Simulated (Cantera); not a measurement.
Cantera run:

```python
import numpy as np
import cantera as ct

gas_names = """
    O2 Br2
""".split()
cond_names = """
    Mg(L) MgBr2(L) MgO(s)
""".split()


def load(file, names, dense=False):
    # The tables refer to 1 bar. Condensed volumes are neglected.
    table = {s.name: s for s in ct.Species.list_from_file(file)}
    out = []
    for n in names:
        d = dict(table[n].input_data)
        d["thermo"] = dict(d["thermo"], **{"reference-pressure": 1e5})
        if dense:
            d["equation-of-state"] = {"model": "constant-volume", "density": "1e6 g/cm^3"}
        out.append(ct.Species.from_dict(d))
    return out


species = {s.name: s for s in load("nasa_gas.yaml", gas_names) + load("nasa_condensed.yaml", cond_names)}
T = 1025
g = {n: (s.thermo.h(T) - T * s.thermo.s(T)) / (ct.gas_constant * T * np.log(10)) for n, s in species.items()}
valid = cond_names  # the entries whose range holds T


def stable(la, lb):
    # potentials (over RT ln 10) of the two non-metals from log10 p(O2) and log10 p(Br2) in bar
    mu = {}
    mu["O"] = (g["O2"] + la) / 2
    mu["Br"] = (g["Br2"] + lb) / 2
    cost = {}
    for n in valid:
        c = species[n].composition
        cost[n] = (g[n] - sum(c.get(e, 0) * m for e, m in mu.items())) / c["Mg"]
    return min(cost, key=cost.get)


results = []
for lb in [1, -0.3, -1.5, -2.8, -4.1, -5.4, -6.6, -7.9, -9.2, -10.5, -11.7, -13]:
    row = [stable(la, lb) for la in [-34, -31.7, -29.3, -27, -24.7, -22.3, -20, -17.7, -15.3, -13, -10.7, -8.3, -6, -3.7, -1.3, 1]]
    results.append(row)
    print(f"{lb:6.1f}  " + " ".join(f"{valid.index(n):x}" for n in row))
print("key: " + ", ".join(f"{i:x} {n}" for i, n in enumerate(valid)))
```

Result:

```
   1.0  1 1 1 1 1 1 1 1 1 1 1 1 2 2 2 2
  -0.3  1 1 1 1 1 1 1 1 1 1 1 2 2 2 2 2
  -1.5  1 1 1 1 1 1 1 1 1 1 2 2 2 2 2 2
  -2.8  1 1 1 1 1 1 1 1 1 2 2 2 2 2 2 2
  -4.1  1 1 1 1 1 1 1 1 2 2 2 2 2 2 2 2
  -5.4  1 1 1 1 1 1 2 2 2 2 2 2 2 2 2 2
  -6.6  1 1 1 1 1 2 2 2 2 2 2 2 2 2 2 2
  -7.9  1 1 1 1 2 2 2 2 2 2 2 2 2 2 2 2
  -9.2  1 1 1 2 2 2 2 2 2 2 2 2 2 2 2 2
 -10.5  1 1 2 2 2 2 2 2 2 2 2 2 2 2 2 2
 -11.7  1 2 2 2 2 2 2 2 2 2 2 2 2 2 2 2
 -13.0  2 2 2 2 2 2 2 2 2 2 2 2 2 2 2 2
key: 0 Mg(L), 1 MgBr2(L), 2 MgO(s)
```

Cantera with NASA thermochemical tables; ideal gases at 1 bar, condensed phases pure. Not in the tables: oxide halides.
